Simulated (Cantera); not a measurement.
Input: 1 mol Si, a varied amount of CO2, 1.1 mol N2, at 133 Pa.

These are equilibrium values from Cantera (NASA tables, ideal gas, pure condensed phases), not measurements of a reactor. Candidate condensed phases: C, Si, SiC, SiO2, Si2N2O, Si3N4; 34 gas species. N2 is the only nitrogen source here; it is nearly inert below about 1500 K, so the nitride shown seldom forms there in practice. Mutual solubility and eutectic melting of coexisting phases are not modelled. The tables hold silica as quartz up to 1696 K and as liquid above; real silica turns to tridymite and cristobalite and melts near 1996 K. Rates play no part.

**Question.** What condenses at these points (T in °C, n(CO2) in mol): (1077, 0.038); (1202, 0.25); (1052, 1.7); (1127, 2.7); (952, 1.1); (1177, 1.7); (1077, 0.41); (1002, 0.25)?

**Answer.** 
```
T (°C)  n(CO2) in mol      condensed phases  Si condensed (%)
------  -------------  --------------------  ----------------
1077            0.038  SiC + Si2N2O + Si3N4             100.0
1202             0.25          SiC + Si2N2O              99.9
1052              1.7         SiO2 + Si2N2O             100.0
1127              2.7                  SiO2             100.0
952               1.1         SiO2 + Si2N2O             100.0
1177              1.7         SiO2 + Si2N2O              98.6
1077             0.41            C + Si2N2O             100.0
1002             0.25      C + SiC + Si2N2O             100.0
```
